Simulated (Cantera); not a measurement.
Input: 1 mol CHF3, 0.11 mol F2, equilibrated at 2775 °C and 0.100 bar.

Equilibrium computed with Cantera from the NASA thermochemical tables; the gas is ideal and each condensed phase is pure. Candidate condensed phases: C, C6H6, C7H8, C8H18; 95 gas species. The numbers say what is thermodynamically allowed, not how fast it happens.

Base state: F 0.479, HF 0.341, CF2 0.110, CF 0.0611, C3 0.00517, H 0.00160, C 0.000796, CF3 0.000625 (mole fractions); condensed: C(graphite).

Question: What changes in the equilibrium state with this change: pressure from 0.100 bar to 9.40 mbar?

Answer: 
```csv
species,before,after
F,0.479,0.556
HF,0.341,0.277
CF,0.0611,0.0709
CF2,0.110,0.0139
C3,0.00517,0.0550
H,0.00160,0.0119
CF4,0.000129,1.93e-7
CF3,0.000625,8.62e-6
C,0.000796,0.00846
C2,0.000530,0.00564
C5,0.000109,0.00116
"C(graphite), mol",0.446,0.0439
```
